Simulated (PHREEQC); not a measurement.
**Acid mine or pickling water (model solution)**

Model water analysis in mmol/kgw, 25 °C, pH 1.95, pe 9.8:

```tsv
constituent	mmol/kgw
Na	94.8
K	3.37
Ca	2.86
Mg	16.9
Cl	9.18
S(6)	74.4
Ba	0.02
Sr	0.0225
```

Valence states are taken as typed.

All values are PHREEQC results (ion-association model, wateq4f.dat), not measurements.

Precipitation was switched off in this run.

Question: Estimate the ionic strength.

Answer: ionic strength 0.171 mol/kgw.

Question: In which forms is Na present?

Answer: Na+ 94 %, NaSO4- 5.9 % of the Na.

The solution is supersaturated, for example in Barite, so a real one may precipitate; this is no full list.
